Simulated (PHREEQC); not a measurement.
Predominance of Ag at 25 °C: total Ag 1e-08 mol/kgw, Cl 0.015, in an inert sodium salt; pH is set by adding NaOH or an inert acid, and the ionic strength runs from 0.14 to 0.29 mol/kgw over the map. No CO2 enters from the air. The second axis is pe, inside the stability field of water, with full redox equilibrium. Only these solids could form: Cerargyrite, Ag2O, AgMetal.  Each point names the form that holds most of the Ag.

Model: ion-association model, wateq4f.dat, run in PHREEQC.

Problem. Which form predominates at each of these points? (1) pH 8, pe -5.5 (Eh -0.33 V); (2) pH 3, pe 8 (Eh 0.47 V); (3) pH 1, pe 15.5 (Eh 0.92 V); (4) pH 8, pe 0.5 (Eh 0.03 V).

Solution. (1) AgMetal (solid); (2) AgCl2-; (3) AgCl2-; (4) AgMetal (solid).

Phases and species missing from the database can't appear, and slow reactions may keep a real system off this map.  Bromine and chlorine redox is not in the database.
